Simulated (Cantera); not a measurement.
Input (Python, Cantera) and output of one run.

```python
import numpy as np
import cantera as ct

gas_names = """
    O2 S2
""".split()
cond_names = """
    Fe(c) FeO(s) FeS(c) Fe2O3(s) Fe3O4(s)
""".split()


def load(file, names, dense=False):
    # The tables refer to 1 bar. Condensed volumes are neglected.
    table = {s.name: s for s in ct.Species.list_from_file(file)}
    out = []
    for n in names:
        d = dict(table[n].input_data)
        d["thermo"] = dict(d["thermo"], **{"reference-pressure": 1e5})
        if dense:
            d["equation-of-state"] = {"model": "constant-volume", "density": "1e6 g/cm^3"}
        out.append(ct.Species.from_dict(d))
    return out


species = {s.name: s for s in load("nasa_gas.yaml", gas_names) + load("nasa_condensed.yaml", cond_names)}
T = 1400
g = {n: (s.thermo.h(T) - T * s.thermo.s(T)) / (ct.gas_constant * T * np.log(10)) for n, s in species.items()}
valid = cond_names  # the entries whose range holds T


def stable(la, lb):
    # potentials (over RT ln 10) of the two non-metals from log10 p(O2) and log10 p(S2) in bar
    mu = {}
    mu["O"] = (g["O2"] + la) / 2
    mu["S"] = (g["S2"] + lb) / 2
    cost = {}
    for n in valid:
        c = species[n].composition
        cost[n] = (g[n] - sum(c.get(e, 0) * m for e, m in mu.items())) / c["Fe"]
    return min(cost, key=cost.get)


results = []
for lb in [1, 0.1, -0.8, -1.8, -2.7, -3.6, -4.5, -5.5, -6.4, -7.3, -8.2, -9.2, -10.1, -11]:
    row = [stable(la, lb) for la in [-21, -19.4, -17.8, -16.2, -14.5, -12.9, -11.3, -9.7, -8.1, -6.5, -4.8, -3.2, -1.6, 0]]
    results.append(row)
    print(f"{lb:6.1f}  " + " ".join(f"{valid.index(n):x}" for n in row))
print("key: " + ", ".join(f"{i:x} {n}" for i, n in enumerate(valid)))
```

Output:

```
   1.0  2 2 2 2 2 2 2 2 2 4 4 3 3 3
   0.1  2 2 2 2 2 2 2 2 4 4 4 3 3 3
  -0.8  2 2 2 2 2 2 2 2 4 4 4 3 3 3
  -1.8  2 2 2 2 2 2 2 1 4 4 4 3 3 3
  -2.7  2 2 2 2 2 2 2 1 4 4 4 3 3 3
  -3.6  2 2 2 2 2 2 1 1 4 4 4 3 3 3
  -4.5  2 2 2 2 2 2 1 1 4 4 4 3 3 3
  -5.5  0 0 0 0 0 1 1 1 4 4 4 3 3 3
  -6.4  0 0 0 0 0 1 1 1 4 4 4 3 3 3
  -7.3  0 0 0 0 0 1 1 1 4 4 4 3 3 3
  -8.2  0 0 0 0 0 1 1 1 4 4 4 3 3 3
  -9.2  0 0 0 0 0 1 1 1 4 4 4 3 3 3
 -10.1  0 0 0 0 0 1 1 1 4 4 4 3 3 3
 -11.0  0 0 0 0 0 1 1 1 4 4 4 3 3 3
key: 0 Fe(c), 1 FeO(s), 2 FeS(c), 3 Fe2O3(s), 4 Fe3O4(s)
```

Standard-state values (1 bar) from the NASA 1993 polynomials, evaluated with Cantera. FeO, FeS: taken at fixed stoichiometry. Part of the grid cannot be reached: there another gas would pass 10 bar, or a non-metal would condense.
